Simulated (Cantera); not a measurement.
## Adiabatic ignition

An adiabatic, constant-volume homogeneous reactor starts with CH4 : H2 : O2 : N2 = 1 : 0.053 : 5.62 : 21.1 (molar parts), equivalence ratio 0.36, at 975 K and 500000 Pa.

Detailed kinetics in Cantera: GRI-Mech 3.0 (53 species, 325 reactions). Below about 1000 K GRI-Mech 3.0 lacks low-temperature oxidation paths.

```json
[
 {"t (s)": "9.00e-6", "T (K)": "975", "P (bar)": "5.00", "x CH4": "0.0360", "x H2": "0.00191", "x O2": "0.202", "x H2O2": "<1e-12", "x C2H2": "<1e-12", "x CH2O": "<1e-12", "x O": "<1e-12"},
 {"t (s)": "4.18e-5", "T (K)": "975", "P (bar)": "5.00", "x CH4": "0.0360", "x H2": "0.00191", "x O2": "0.202", "x H2O2": "<1e-12", "x C2H2": "<1e-12", "x CH2O": "6.76e-12", "x O": "<1e-12"},
 {"t (s)": "0.000194", "T (K)": "975", "P (bar)": "5.00", "x CH4": "0.0360", "x H2": "0.00191", "x O2": "0.202", "x H2O2": "1.84e-11", "x C2H2": "<1e-12", "x CH2O": "1.41e-10", "x O": "<1e-12"},
 {"t (s)": "0.000900", "T (K)": "975", "P (bar)": "5.00", "x CH4": "0.0360", "x H2": "0.00191", "x O2": "0.202", "x H2O2": "4.37e-10", "x C2H2": "<1e-12", "x CH2O": "2.75e-9", "x O": "1.66e-12"},
 {"t (s)": "0.00418", "T (K)": "975", "P (bar)": "5.00", "x CH4": "0.0360", "x H2": "0.00191", "x O2": "0.202", "x H2O2": "1.10e-8", "x C2H2": "<1e-12", "x CH2O": "5.04e-8", "x O": "6.16e-12"},
 {"t (s)": "0.0194", "T (K)": "975", "P (bar)": "5.00", "x CH4": "0.0360", "x H2": "0.00191", "x O2": "0.202", "x H2O2": "4.64e-7", "x C2H2": "<1e-12", "x CH2O": "5.31e-6", "x O": "1.59e-10"},
 {"t (s)": "0.0900", "T (K)": "2005", "P (bar)": "10.3", "x CH4": "<1e-12", "x H2": "1.93e-5", "x O2": "0.129", "x H2O2": "1.60e-7", "x C2H2": "<1e-12", "x CH2O": "<1e-12", "x O": "7.86e-5"},
 {"t (s)": "0.418", "T (K)": "2000", "P (bar)": "10.3", "x CH4": "<1e-12", "x H2": "1.86e-5", "x O2": "0.128", "x H2O2": "1.57e-7", "x C2H2": "<1e-12", "x CH2O": "<1e-12", "x O": "7.54e-5"},
 {"t (s)": "1.94", "T (K)": "1990", "P (bar)": "10.2", "x CH4": "<1e-12", "x H2": "1.74e-5", "x O2": "0.127", "x H2O2": "1.50e-7", "x C2H2": "<1e-12", "x CH2O": "<1e-12", "x O": "6.96e-5"},
 {"t (s)": "9.00", "T (K)": "1989", "P (bar)": "10.2", "x CH4": "<1e-12", "x H2": "1.73e-5", "x O2": "0.126", "x H2O2": "1.49e-7", "x C2H2": "<1e-12", "x CH2O": "<1e-12", "x O": "6.86e-5"}
]
```
x: mole fraction; the columns are a selection and need not sum to one.

```
Property                                                             Value
---------------------------------  ---------------------------------------
time of steepest temperature rise                                  88.3 ms
temperature at 9.00 s                                               1989 K
equilibrium temperature                                             1989 K
x(CH4) at 9.00 s                     <1e-12 (gas-phase equilibrium <1e-12)
x(H2) at 9.00 s                    1.73e-5 (gas-phase equilibrium 1.73e-5)
x(O2) at 9.00 s                        0.126 (gas-phase equilibrium 0.126)
```
